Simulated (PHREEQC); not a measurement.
**Sulfide liquor (model solution)**

Solution (15 °C): 0.0069 mol/kgw NaHS, 0.19 mol/kgw NaOH and 3.7e-05 mol/kgw FeCl2. It is in equilibrium with CO2 at log p = -1 (atm). Otherwise closed; pH follows from the charge balance.

The numbers come from PHREEQC with the ion-association model, wateq4f.dat.

Give the saturation index SI = log(IAP/K) of Siderite (FeCO3), Natron (Na2CO3:10H2O), before anything precipitates. Which could form?

Siderite -1.46; Natron -3.44. All of them are undersaturated. (pH 7.89.)
